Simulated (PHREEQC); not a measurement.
PHREEQC input (ion-association model, wateq4f.dat):

```
SOLUTION 1
  temp 25
  units mmol/kgw
  pH 7 charge
  S(6) 1.88
  Ag 3.76
  N(5) 0.772
  Zn 0.051
END
```

Output (species under 1e-08 mol/kgw left out):

```
Initial solution 1.

-----------------------------Solution composition------------------------------

	Elements           Molality       Moles

	Ag                3.760e-03   3.760e-03
	N(5)              7.720e-04   7.720e-04
	S(6)              1.880e-03   1.880e-03
	Zn                5.100e-05   5.100e-05

----------------------------Description of solution----------------------------

                                       pH  =   3.256      Charge balance
                                       pe  =   4.000
                        Activity of water  =   1.000
                 Ionic strength (mol/kgw)  =   6.105e-03
                       Mass of water (kg)  =   1.000e+00
                 Total alkalinity (eq/kg)  =  -6.700e-04
                       Temperature (°C)  =  25.00
                  Electrical balance (eq)  =  -4.781e-14
 Percent error, 100*(Cat-|An|)/(Cat+|An|)  =  -0.00
                               Iterations  =   6
                                  Total H  = 1.110131e+02
                                  Total O  = 5.551605e+01

----------------------------Distribution of species----------------------------

                                               Log       Log       Log    mole V
   Species          Molality    Activity  Molality  Activity     Gamma  cm³/mol

   H+              5.977e-04   5.548e-04    -3.224    -3.256    -0.032      0.00
   H2O             5.551e+01   9.999e-01     1.744    -0.000     0.000     18.07
Ag            3.760e-03
   Ag+             3.670e-03   3.378e-03    -2.435    -2.471    -0.036     (0)
   AgSO4-          8.836e-05   8.133e-05    -4.054    -4.090    -0.036     (0)
   AgNO3           1.225e-06   1.226e-06    -5.912    -5.911     0.001     (0)
N(5)          7.720e-04
   NO3-            7.708e-04   7.078e-04    -3.113    -3.150    -0.037     (0)
   AgNO3           1.225e-06   1.226e-06    -5.912    -5.911     0.001     (0)
S(6)          1.880e-03
   SO4-2           1.710e-03   1.235e-03    -2.767    -2.908    -0.142     (0)
   AgSO4-          8.836e-05   8.133e-05    -4.054    -4.090    -0.036     (0)
   HSO4-           7.230e-05   6.659e-05    -4.141    -4.177    -0.036     (0)
   ZnSO4           8.840e-06   8.852e-06    -5.054    -5.053     0.001     (0)
   Zn(SO4)2-2      1.238e-07   8.884e-08    -6.907    -7.051    -0.144     (0)
Zn            5.100e-05
   Zn+2            4.204e-05   3.058e-05    -4.376    -4.515    -0.138     (0)
   ZnSO4           8.840e-06   8.852e-06    -5.054    -5.053     0.001     (0)
   Zn(SO4)2-2      1.238e-07   8.884e-08    -6.907    -7.051    -0.144     (0)

------------------------------Saturation indices-------------------------------

  Phase               SI** log IAP   log K(298 K,   1 atm)

  Ag2O            -11.01      1.57   12.58  Ag2O
  AgMetal           7.04     -6.47  -13.51  Ag
  Bianchite        -5.66     -7.42   -1.76  ZnSO4:6H2O
  Goslarite        -5.46     -7.42   -1.96  ZnSO4:7H2O
  H2(g)           -14.51    -17.66   -3.15  H2
  H2O(g)           -1.51     -0.00    1.51  H2O
  O2(g)           -54.16    -57.06   -2.89  O2
  Zincite(c)       -9.14      2.00   11.14  ZnO
  Zincosite       -10.43     -7.42    3.01  ZnSO4
  Zn(NO3)2:6H2O   -14.25    -10.81    3.44  Zn(NO3)2:6H2O
  Zn(OH)2-a       -10.45      2.00   12.45  Zn(OH)2
  Zn(OH)2-b        -9.75      2.00   11.75  Zn(OH)2
  Zn(OH)2-c       -10.20      2.00   12.20  Zn(OH)2
  Zn(OH)2-e        -9.50      2.00   11.50  Zn(OH)2
  Zn(OH)2-g        -9.71      2.00   11.71  Zn(OH)2
  Zn2(OH)2SO4     -12.93     -5.43    7.50  Zn2(OH)2SO4
  Zn3O(SO4)2      -31.87    -12.85   19.02  ZnO:2ZnSO4
  Zn4(OH)6SO4     -29.83     -1.43   28.40  Zn4(OH)6SO4
  ZnMetal         -38.27    -12.51   25.76  Zn
  ZnO(a)           -9.31      2.00   11.31  ZnO
  ZnSO4:H2O        -6.85     -7.42   -0.57  ZnSO4:H2O

**For a gas, SI = log10(fugacity). Fugacity = pressure * phi / 1 atm.
  For ideal gases, phi = 1.
```

This is a speciation only: nothing precipitates in the calculation. Rows of some solids may be left out of the saturation table. The pe isn't typed and stays at its default of 4, so the indices of metals, sulfur and redox gases mean little.
